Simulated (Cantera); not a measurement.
Source: NASA polynomial tables (part measured, part estimated), evaluated in Cantera. Values are per mole of reaction as written; species without (g) are pure solids or liquids, kept so even where they would boil at 1 bar.

Task: Between 300 and 1350 K, where is each reaction favourable under standard conditions?
- H(g) + NO2(g) + Cs(g) ⇌ NO(g) + CsOH

Result: 
- H(g) + NO2(g) + Cs(g) ⇌ NO(g) + CsOH: ΔG° is -588 kJ at 300 K and -398 kJ at 1350 K; it stays negative (K > 1). ΔH° is -619 kJ and ΔS° -163 J/K at 1350 K.
